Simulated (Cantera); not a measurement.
Input (Python, Cantera) and output of one run.

```python
import numpy as np
import cantera as ct

gas_names = [...]  # 151 gases of nasa_gas.yaml made of C, H, N, O, Si
cond_names = """
    C(gr) C6H6(L) C7H8(L) C8H18(L),n-octa H2O(s) H2O(L) Si(cr) Si(L) SiC(b) SiO2(Lqz) SiO2(hqz) SiO2(L)
    Si2N2O(s) Si3N4(a)
""".split()


# ... load() reads the species with a 1 bar reference pressure and builds the phases ...
atoms = {
    'Si3N4': {'Si': 3, 'N': 4},
    'CO2': {'C': 1, 'O': 2},
    'H2': {'H': 2},
}
top_T = {'C(gr)': 4500, 'SiC(b)': 3050, 'Si2N2O(s)': 2100, 'Si3N4(a)': 2400}  # K; cautious upper limits of use, not melting points


# ... equilibrate(T, P, feed) seeds the gas with the atoms and calls Mixture.equilibrate('TP', solver="vcs", rtol=1e-11, max_steps=5000) ...
results = []
P = 59000  # Pa
for T in [1550, 1575, 1600, 1625, 1650, 1675, 1700, 1725, 1750, 1775, 1800, 1825, 1850]:
    for m in [0.19, 0.26, 0.37, 0.51, 0.72, 1, 1.4, 2, 2.7]:
        feed = {'Si3N4': 1, 'CO2': m, 'H2': 41}  # mol
        mix = equilibrate(T, P, feed)
        results.append((T, P, feed, dict(zip(mix.species_names, mix.species_moles))))

for T, P, feed, n in results:
    print(f"{T:7g} {feed['CO2']:10.4g}  " + (" + ".join(c for c in cond_names if n.get(c, 0) > 1e-12) or "gas only"))
```

Result:

```
   1550       0.19  SiC(b) + Si2N2O(s) + Si3N4(a)
   1550       0.26  SiC(b) + Si2N2O(s) + Si3N4(a)
   1550       0.37  SiC(b) + Si2N2O(s) + Si3N4(a)
   1550       0.51  SiC(b) + Si2N2O(s) + Si3N4(a)
   1550       0.72  C(gr) + SiC(b) + Si2N2O(s)
   1550          1  C(gr) + Si2N2O(s)
   1550        1.4  C(gr) + Si2N2O(s)
   1550          2  SiO2(hqz) + Si2N2O(s)
   1550        2.7  SiO2(hqz) + Si2N2O(s)
   1575       0.19  SiC(b) + Si2N2O(s) + Si3N4(a)
   1575       0.26  SiC(b) + Si2N2O(s) + Si3N4(a)
   1575       0.37  SiC(b) + Si2N2O(s) + Si3N4(a)
   1575       0.51  SiC(b) + Si2N2O(s) + Si3N4(a)
   1575       0.72  SiC(b) + Si2N2O(s)
   1575          1  C(gr) + Si2N2O(s)
   1575        1.4  C(gr) + Si2N2O(s)
   1575          2  SiO2(hqz) + Si2N2O(s)
   1575        2.7  SiO2(hqz) + Si2N2O(s)
   1600       0.19  SiC(b) + Si2N2O(s) + Si3N4(a)
   1600       0.26  SiC(b) + Si2N2O(s) + Si3N4(a)
   1600       0.37  SiC(b) + Si2N2O(s) + Si3N4(a)
   1600       0.51  SiC(b) + Si2N2O(s) + Si3N4(a)
   1600       0.72  SiC(b) + Si2N2O(s)
   1600          1  SiC(b) + Si2N2O(s)
   1600        1.4  C(gr) + Si2N2O(s)
   1600          2  SiO2(hqz) + Si2N2O(s)
   1600        2.7  SiO2(hqz) + Si2N2O(s)
   1625       0.19  SiC(b) + Si2N2O(s) + Si3N4(a)
   1625       0.26  SiC(b) + Si2N2O(s) + Si3N4(a)
   1625       0.37  SiC(b) + Si2N2O(s) + Si3N4(a)
   1625       0.51  SiC(b) + Si2N2O(s) + Si3N4(a)
   1625       0.72  SiC(b) + Si2N2O(s)
   1625          1  SiC(b) + Si2N2O(s)
   1625        1.4  SiC(b) + Si2N2O(s)
   1625          2  SiO2(hqz) + Si2N2O(s)
   1625        2.7  SiO2(hqz) + Si2N2O(s)
   1650       0.19  SiC(b) + Si2N2O(s) + Si3N4(a)
   1650       0.26  SiC(b) + Si2N2O(s) + Si3N4(a)
   1650       0.37  SiC(b) + Si2N2O(s) + Si3N4(a)
   1650       0.51  SiC(b) + Si2N2O(s) + Si3N4(a)
   1650       0.72  SiC(b) + Si2N2O(s)
   1650          1  SiC(b) + Si2N2O(s)
   1650        1.4  SiC(b) + Si2N2O(s)
   1650          2  SiO2(hqz) + Si2N2O(s)
   1650        2.7  SiO2(hqz) + Si2N2O(s)
   1675       0.19  SiC(b) + Si2N2O(s) + Si3N4(a)
   1675       0.26  SiC(b) + Si2N2O(s) + Si3N4(a)
   1675       0.37  SiC(b) + Si2N2O(s) + Si3N4(a)
   1675       0.51  SiC(b) + Si2N2O(s) + Si3N4(a)
   1675       0.72  SiC(b) + Si2N2O(s)
   1675          1  SiC(b) + Si2N2O(s)
   1675        1.4  SiC(b) + Si2N2O(s)
   1675          2  SiO2(hqz) + Si2N2O(s)
   1675        2.7  SiO2(hqz) + Si2N2O(s)
   1700       0.19  SiC(b) + Si2N2O(s) + Si3N4(a)
   1700       0.26  SiC(b) + Si2N2O(s) + Si3N4(a)
   1700       0.37  SiC(b) + Si2N2O(s) + Si3N4(a)
   1700       0.51  SiC(b) + Si2N2O(s) + Si3N4(a)
   1700       0.72  SiC(b) + Si2N2O(s)
   1700          1  SiC(b) + Si2N2O(s)
   1700        1.4  SiC(b) + Si2N2O(s)
   1700          2  SiO2(L) + Si2N2O(s)
   1700        2.7  SiO2(L) + Si2N2O(s)
   1725       0.19  SiC(b) + Si2N2O(s) + Si3N4(a)
   1725       0.26  SiC(b) + Si2N2O(s) + Si3N4(a)
   1725       0.37  SiC(b) + Si2N2O(s) + Si3N4(a)
   1725       0.51  SiC(b) + Si2N2O(s) + Si3N4(a)
   1725       0.72  SiC(b) + Si2N2O(s)
   1725          1  SiC(b) + Si2N2O(s)
   1725        1.4  SiC(b) + Si2N2O(s)
   1725          2  SiO2(L) + Si2N2O(s)
   1725        2.7  SiO2(L) + Si2N2O(s)
   1750       0.19  Si(L) + SiC(b) + Si2N2O(s) + Si3N4(a)
   1750       0.26  SiC(b) + Si2N2O(s) + Si3N4(a)
   1750       0.37  SiC(b) + Si2N2O(s) + Si3N4(a)
   1750       0.51  SiC(b) + Si2N2O(s) + Si3N4(a)
   1750       0.72  SiC(b) + Si2N2O(s)
   1750          1  SiC(b) + Si2N2O(s)
   1750        1.4  SiC(b) + Si2N2O(s)
   1750          2  SiO2(L) + Si2N2O(s)
   1750        2.7  SiO2(L) + Si2N2O(s)
   1775       0.19  Si(L) + SiC(b) + Si2N2O(s) + Si3N4(a)
   1775       0.26  Si(L) + SiC(b) + Si2N2O(s) + Si3N4(a)
   1775       0.37  SiC(b) + Si2N2O(s) + Si3N4(a)
   1775       0.51  SiC(b) + Si2N2O(s) + Si3N4(a)
   1775       0.72  SiC(b) + Si2N2O(s)
   1775          1  SiC(b) + Si2N2O(s)
   1775        1.4  SiC(b) + Si2N2O(s)
   1775          2  SiO2(L) + Si2N2O(s)
   1775        2.7  SiO2(L) + Si2N2O(s)
   1800       0.19  Si(L) + SiC(b) + Si2N2O(s) + Si3N4(a)
   1800       0.26  Si(L) + SiC(b) + Si2N2O(s) + Si3N4(a)
   1800       0.37  Si(L) + SiC(b) + Si2N2O(s) + Si3N4(a)
   1800       0.51  SiC(b) + Si2N2O(s) + Si3N4(a)
   1800       0.72  SiC(b) + Si2N2O(s)
   1800          1  SiC(b) + Si2N2O(s)
   1800        1.4  SiC(b) + Si2N2O(s)
   1800          2  SiO2(L) + Si2N2O(s)
   1800        2.7  SiO2(L) + Si2N2O(s)
   1825       0.19  Si(L) + SiC(b) + Si2N2O(s) + Si3N4(a)
   1825       0.26  Si(L) + SiC(b) + Si2N2O(s) + Si3N4(a)
   1825       0.37  Si(L) + SiC(b) + Si2N2O(s) + Si3N4(a)
   1825       0.51  Si(L) + SiC(b) + Si2N2O(s) + Si3N4(a)
   1825       0.72  SiC(b) + Si2N2O(s)
   1825          1  SiC(b) + Si2N2O(s)
   1825        1.4  SiC(b) + Si2N2O(s)
   1825          2  SiO2(L) + Si2N2O(s)
   1825        2.7  SiO2(L) + Si2N2O(s)
   1850       0.19  Si(L) + SiC(b) + Si2N2O(s) + Si3N4(a)
   1850       0.26  Si(L) + SiC(b) + Si2N2O(s) + Si3N4(a)
   1850       0.37  Si(L) + SiC(b) + Si2N2O(s)
   1850       0.51  Si(L) + SiC(b) + Si2N2O(s)
   1850       0.72  SiC(b) + Si2N2O(s)
   1850          1  SiC(b) + Si2N2O(s)
   1850        1.4  SiC(b) + Si2N2O(s)
   1850          2  Si2N2O(s)
   1850        2.7  SiO2(L) + Si2N2O(s)
```

These are equilibrium values from Cantera (NASA tables, ideal gas, pure condensed phases), not measurements of a reactor. Mutual solubility and eutectic melting of coexisting phases are not modelled. The tables hold silica as quartz up to 1696 K and as liquid above; real silica turns to tridymite and cristobalite and melts near 1996 K.
